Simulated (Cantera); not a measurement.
A Cantera script and what it prints.

```python
import numpy as np
import cantera as ct

gas_names = """
    C CF CF2 CF3 CF4 CH CHF3 CH2 CH2F2 CH3 CH3F CH4 C2 C2F2 C2F4 C2H C2HF C2H2,acetylene C2H2,vinylidene
    C2H3,vinyl C2H4 C2H5 C2H6 C3 C3H3,propargyl C3H4,allene C3H4,propyne C3H4,cyclo- C3H5,allyl
    C3H6,propylene C3H6,cyclo- C3H7,n-propyl C3H7,i-propyl C3H8 C4 C4H2 C4H4,1,3-cyclo- C4H6,butadiene
    C4H6,2-butyne C4H6,cyclo- C4H8,1-butene C4H8,cis2-buten C4H8,tr2-butene C4H8,isobutene C4H8,cyclo-
    C4H9,n-butyl C4H9,i-butyl C4H9,s-butyl C4H9,t-butyl C4H10,isobutane C4H10,n-butane C5 C5H6,1,3cyclo-
    C5H8,cyclo- C5H10,1-pentene C5H10,cyclo- C5H11,pentyl C5H11,t-pentyl C5H12,n-pentane C5H12,i-pentane
    CH3C(CH3)2CH3 C6H2 C6H5,phenyl C6H6 C6H10,cyclo- C6H12,1-hexene C6H12,cyclo- C6H13,n-hexyl
    C7H7,benzyl C7H8 C7H14,1-heptene C7H15,n-heptyl C7H16,n-heptane C8H8,styrene C8H10,ethylbenz
    C8H16,1-octene C8H17,n-octyl C8H18,isooctane C8H18,n-octane C9H19,n-nonyl C10H8,naphthale
    C10H21,n-decyl C12H9,o-bipheny C12H10,bipheny F F2 H HF H2 H2F2 H3F3 H4F4 H5F5 H6F6 H7F7
""".split()
cond_names = """
    C(gr) C6H6(L) C7H8(L) C8H18(L),n-octa
""".split()


def load(file, names, dense=False):
    # The tables refer to 1 bar. Condensed volumes are neglected.
    table = {s.name: s for s in ct.Species.list_from_file(file)}
    out = []
    for n in names:
        d = dict(table[n].input_data)
        d["thermo"] = dict(d["thermo"], **{"reference-pressure": 1e5})
        if dense:
            d["equation-of-state"] = {"model": "constant-volume", "density": "1e6 g/cm^3"}
        out.append(ct.Species.from_dict(d))
    return out


gas = ct.Solution(thermo="ideal-gas", species=load("nasa_gas.yaml", gas_names))
cond = {s.name: ct.Solution(thermo="fixed-stoichiometry", species=[s], name=s.name)
        for s in load("nasa_condensed.yaml", cond_names, dense=True)}
atoms = {
    'c-C4F8': {'C': 4, 'F': 8},
    'H2': {'H': 2},
}
top_T = {'C(gr)': 4500}  # K; cautious upper limits of use, not melting points


def equilibrate(T, P, feed):
    n = {}
    for name, mol in feed.items():
        for a, k in atoms[name].items():
            n[a] = n.get(a, 0.0) + k * mol
    gas.TPX = T, P, n
    mass = sum(n.values()) * gas.mean_molecular_weight
    gas.equilibrate("TP")
    valid = [c for c in cond.values() if c.min_temp <= T <= top_T.get(c.name, c.max_temp)]
    mix = ct.Mixture([(gas, mass / gas.mean_molecular_weight)] + [(c, 0.0) for c in valid])
    mix.T, mix.P = T, P
    mix.equilibrate("TP", solver="vcs", rtol=1e-11, max_steps=5000)
    return mix


results = []
feed = {'c-C4F8': 1, 'H2': 1.3}  # mol
T = 798  # K
P = 100000  # Pa
mix = equilibrate(T, P, feed)
results.append((T, P, feed, dict(zip(mix.species_names, mix.species_moles))))
x = sorted(zip(gas.X, gas.species_names), reverse=True)
print(f"T = {T:g} K  P = {P:g} Pa  gas = {mix.phase_moles(0):.4g} mol")
print("   x: " + "  ".join(f"{s} {v:.3e}" for v, s in x if v > 1e-06))
print("   condensed (mol): " + ("  ".join(f"{mix.phase(i).name} {mix.phase_moles(i):.4g}"
      for i in range(1, mix.n_phases) if mix.phase_moles(i) > 1e-12) or "none"))
```

It prints:

```
T = 798 K  P = 100000 Pa  gas = 3.95 mol
   x: HF 6.582e-01  CF4 3.418e-01  H2F2 4.174e-05
   condensed (mol): C(gr) 2.65
```

Cantera equilibrium calculation (NASA polynomials, part measured and part estimated; ideal gas, pure solids and liquids). The feed counts by its element totals alone. Condensed phases not in the tables: fluorocarbon polymer. Gases not in the tables: C2F6 and larger saturated fluorocarbons.
